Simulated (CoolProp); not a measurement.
The fluid at 298.15 K and 0.0549 MPa flows at 0.21 m/s in a round tube of 1 mm bore and 1.5 µm roughness, fully developed (64/Re and Nu = 3.66 if laminar; Colebrook and Gnielinski if turbulent). The same conditions are run with several fluids, on thermodynamics alone (safety and materials aside).

Model: reference Helmholtz-energy equation of state of each fluid (R236EA: Rui 2013; R1234yf: Lemmon 2022; C3F8 (R218): Lemmon 2006; CHF3 (R23): Penoncello 2003; ammonia: Gao 2020), in CoolProp.

Task: Rank R236EA, R1234yf, C3F8 (R218), CHF3 (R23), ammonia by Reynolds number, highest first.

Result: C3F8 (R218) (71.2), R236EA (65.9), R1234yf (43.3), CHF3 (R23) (21.9), ammonia (7.88)

```
fluid        Darcy friction factor  pressure drop (Pa/m)  heat-transfer coefficient (W/(m² K))  mass flow (kg/h)
-----------  ---------------------  --------------------  ------------------------------------  ----------------
R236EA                       0.971                  73.4                                  52.8           0.00204
R1234yf                       1.48                  83.2                                  50.7           0.00152
C3F8 (R218)                  0.899                  83.5                                  45.7           0.00250
CHF3 (R23)                    2.92                   100                                  49.6          0.000925
ammonia                       8.12                  67.9                                  91.1          0.000225
```

Transport values come from each fluid's own correlations; those of R236EA, R1234yf, C3F8 (R218) are estimates that may be off by 10 % or more.
